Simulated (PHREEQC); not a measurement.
Acid rinse or clean: speciation

Dissolve 0.015 mol HCl, 0.019 mol AlCl3 and 0.0066 mol CuCl2 per kg of water at 20 °C. Closed to the air; pH follows from the charge balance.

Model: ion-association model, wateq4f.dat, run in PHREEQC.

Question: Give the saturation index SI = log(IAP/K) of Boehmite (AlOOH), Gibbsite (Al(OH)3), before anything precipitates. Which could form?

Answer: Boehmite -5.74; Gibbsite -5.19. All of them are undersaturated. (pH 1.92.)
